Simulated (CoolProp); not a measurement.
A single-stage vapour-compression cycle with the fluid: evaporating at 215.15 K (dew point), condensing at 266.15 K (bubble point), superheat 0 K, subcooling 5 K, compressor efficiency 0.75, no pressure losses. The same conditions are run with several fluids, on thermodynamics alone (safety and materials aside).

Computed with CoolProp (reference Helmholtz-energy equation of state of each fluid (R410A: Lemmon 2003; R152A: Outcalt 1996; R1234yf: Lemmon 2022; CHF3 (R23): Penoncello 2003; R22: Kamei 1995; R404A: Lemmon 2003)). Blends and air are pseudo-pure fits.

```tsv
fluid	cooling COP	pressure ratio	discharge temperature (K)	refrigerating effect (kJ/kg)	volumetric capacity (kJ/m³)
R410A	2.62	8.91	[?]	214	642
R152A	2.70	12.0	328.0	284	[?]
R1234yf	2.63	10.4	[?]	140	215
CHF3 (R23)	[?]	[?]	320.8	[?]	[?]
R22	2.67	9.38	336.3	193	[?]
R404A	2.55	9.16	296.7	149	445
```

Fill in the missing entries.


- R410A, discharge temperature (K): 327.4
- R152A, volumetric capacity (kJ/m³): 181
- R1234yf, discharge temperature (K): 286.6
- CHF3 (R23), cooling COP: 2.39
- CHF3 (R23), pressure ratio: 6.03
- CHF3 (R23), refrigerating effect (kJ/kg): 153
- CHF3 (R23), volumetric capacity (kJ/m³): 2250
- R22, volumetric capacity (kJ/m³): 400
